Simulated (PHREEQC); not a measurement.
PHREEQC input (ion-association model, phreeqc.dat):

```
SOLUTION 1
  temp 25
  units mol/kgw
  pH 7 charge
  N(5) 4.2e-05
  Cl 0.0048
  Na 0.0048
END
```

Output:

```
Initial solution 1.

-----------------------------Solution composition------------------------------

	Elements           Molality       Moles

	Cl                4.800e-03   4.800e-03
	N(5)              4.200e-05   4.200e-05
	Na                4.800e-03   4.800e-03

----------------------------Description of solution----------------------------

                                       pH  =   4.406      Charge balance
                                       pe  =   4.000
    Specific Conductance (µS/cm,  25°C)  = 592
                        Density (g/cm³)  =   0.99724
                               Volume (L)  =   1.00305
                        Activity of water  =   1.000
                 Ionic strength (mol/kgw)  =   4.842e-03
                       Mass of water (kg)  =   1.000e+00
                 Total alkalinity (eq/kg)  =  -4.200e-05
                       Temperature (°C)  =  25.00
                  Electrical balance (eq)  =   1.792e-12
 Percent error, 100*(Cat-|An|)/(Cat+|An|)  =   0.00
                               Iterations  =   7
                                  Total H  = 1.110125e+02
                                  Total O  = 5.550634e+01

----------------------------Distribution of species----------------------------

                                               Log       Log       Log    mole V
   Species          Molality    Activity  Molality  Activity     Gamma  cm³/mol

   H+              4.200e-05   3.925e-05    -4.377    -4.406    -0.029      0.00
   OH-             2.781e-10   2.578e-10    -9.556    -9.589    -0.033     -4.07
   H2O             5.551e+01   9.998e-01     1.744    -0.000     0.000     18.07
Cl            4.800e-03
   Cl-             4.800e-03   4.452e-03    -2.319    -2.351    -0.033     18.11
H(0)          2.179e-20
   H2              1.089e-20   1.091e-20   -19.963   -19.962     0.000     28.61
N(5)          4.200e-05
   NO3-            4.200e-05   3.891e-05    -4.377    -4.410    -0.033     29.53
Na            4.800e-03
   Na+             4.800e-03   4.458e-03    -2.319    -2.351    -0.032     -1.42
   NaOH            1.148e-22   1.150e-22   -21.940   -21.939     0.000     (0)
O(0)          0.000e+00
   O2              0.000e+00   0.000e+00   -52.456   -52.455     0.000     30.40

------------------------------Saturation indices-------------------------------

  Phase               SI** log IAP   log K(298 K,   1 atm)

  H2(g)           -16.86    -19.96   -3.10  H2
  H2O(g)           -1.50     -0.00    1.50  H2O
  Halite           -6.27     -4.70    1.57  NaCl
  O2(g)           -49.56    -52.46   -2.89  O2

**For a gas, SI = log10(fugacity). Fugacity = pressure * phi / 1 atm.
  For ideal gases, phi = 1.
```

Precipitation was switched off in this run. Complexes and solids missing from the database can't appear. Rows of some solids may be left out of the saturation table. The pe isn't typed and stays at its default of 4, so the indices of metals, sulfur and redox gases mean little.
